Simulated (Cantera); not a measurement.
A freely propagating, adiabatic, planar premixed flame of C2H6 : O2 : N2 = 1 : 3.54 : 13.3 (molar parts), equivalence ratio 0.99, unburnt at 598 K and 680000 Pa; mixture-averaged transport, grid criteria slope 0.08 and curve 0.16, no radiation.

Cantera simulation using GRI-Mech 3.0 (53 species, 325 reactions); the numbers are that mechanism's predictions, not measurements. Burning velocities carry a grid error of a few per cent, more on coarse grids.

x: mole fraction of selected species; z is measured from the peak of heat release.

| z (mm) | T (K) | u (m/s) | x C2H6 | x O2 | x CO2 | x H2O2 | x C2H2 | x NO |
|---|---|---|---|---|---|---|---|---|
| -0.184 | 599 | 0.875 | 0.0560 | 0.198 | 1.64e-6 | 4.11e-7 | [?] | <1e-8 |
| -0.122 | 601 | 0.880 | 0.0559 | 0.198 | 1.08e-5 | 2.22e-6 | [?] | <1e-8 |
| -0.0918 | 610 | 0.896 | 0.0556 | 0.196 | 5.96e-5 | 9.49e-6 | [?] | 1.96e-8 |
| -0.0612 | 671 | 0.991 | 0.0541 | 0.190 | 0.000542 | 5.63e-5 | [?] | 1.59e-7 |
| -0.0306 | 1033 | 1.56 | 0.0394 | 0.154 | 0.00576 | 0.000263 | [?] | 2.58e-6 |
| -0.0153 | 1447 | 2.23 | 0.0169 | 0.111 | 0.0151 | 0.000135 | [?] | 8.40e-6 |
| 0 | 1864 | 2.91 | 0.000963 | 0.0626 | 0.0312 | 4.36e-6 | [?] | 1.79e-5 |
| 0.0153 | 2060 | 3.22 | 1.98e-6 | 0.0358 | 0.0493 | 1.16e-6 | [?] | 3.08e-5 |
| 0.0306 | 2141 | 3.32 | <1e-8 | 0.0259 | 0.0626 | 8.43e-7 | [?] | 4.13e-5 |
| 0.0612 | 2235 | 3.44 | <1e-8 | 0.0193 | 0.0753 | 6.33e-7 | <1e-8 | 5.44e-5 |
| 0.122 | 2327 | 3.56 | <1e-8 | 0.0148 | 0.0834 | 4.58e-7 | <1e-8 | 7.31e-5 |
| 0.245 | 2400 | 3.66 | <1e-8 | 0.0114 | 0.0891 | 3.37e-7 | <1e-8 | 0.000101 |
| 0.489 | 2444 | 3.71 | <1e-8 | 0.00916 | 0.0931 | 2.72e-7 | <1e-8 | 0.000145 |

**Question.** What belongs in the gaps?

**Answer.** 
- -0.184, x C2H2: 1.10e-7
- -0.122, x C2H2: 6.97e-7
- -0.0918, x C2H2: 3.64e-6
- -0.0612, x C2H2: 3.04e-5
- -0.0306, x C2H2: 0.000291
- -0.0153, x C2H2: 0.000739
- 0, x C2H2: 0.00111
- 0.0153, x C2H2: 0.000185
- 0.0306, x C2H2: 6.33e-6
